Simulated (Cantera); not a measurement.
**Equilibrium for titanium nitride, carbide and oxide coatings: Ti(NMe2)4 + H2 + N2**

Charge: 1 mol Ti(NMe2)4, 280 mol H2, 28 mol N2.

These are equilibrium values from Cantera (NASA tables, ideal gas, pure condensed phases), not measurements of a reactor. Candidate condensed phases: C, C6H6, C7H8, C8H18, Ti, TiC, TiN; 93 gas species. The feed counts by its element totals alone. Mutual solubility and eutectic melting of coexisting phases are not modelled. TiN, TiC: taken at fixed stoichiometry. Condensed phases not in the tables: solid solutions among these carbides, nitrides and lower oxides. Rates play no part.

Stable condensed phases:

```
T in K \ P in Pa
             10     46    220   1000   4600  22000 100000
   1823       A      A      A      A      A      A      A
   1773       A      A      A      A      A      A      A
   1723       A      A      A      A      A      A      A
   1673       A      A      A      A      A      A      B
   1623       A      A      A      A      A      A      C
   1573       A      A      A      A      A      A      C
   1523       A      A      A      A      A      C      C
   1473       A      A      A      A      A      C      C
   1423       A      A      A      A      C      C      C
   1373       A      A      A      C      C      C      C
```

A: C + TiC; B: C + TiC + TiN; C: C + TiN.
